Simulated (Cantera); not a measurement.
Standard-state values (1 bar) from the NASA 1993 polynomials, evaluated with Cantera. Values are per mole of reaction as written; species without (g) are pure solids or liquids, kept so even where they would boil at 1 bar.

Cr2N + 3 OH(g) = CrN + 3 H(g) + CrO3(g)

```csv
T (K),ΔH° (kJ),ΔS° (J/K),ΔG° (kJ),log10 K
300,251.3,31.5,241.9,-42.11
350,252.0,33.6,240.3,-35.86
450,___,___,___,___
550,___,___,___,___
650,256.6,43.0,228.7,-18.38
750,258.3,45.4,224.3,-15.62
```

Task: Some entries are withheld; supply them.

Result: 
- 450, ΔH° (kJ): 253.4
- 450, ΔS° (J/K): 37.1
- 450, ΔG° (kJ): 236.7
- 450, log10 K: -27.48
- 550, ΔH° (kJ): 254.9
- 550, ΔS° (J/K): 40.2
- 550, ΔG° (kJ): 232.9
- 550, log10 K: -22.11
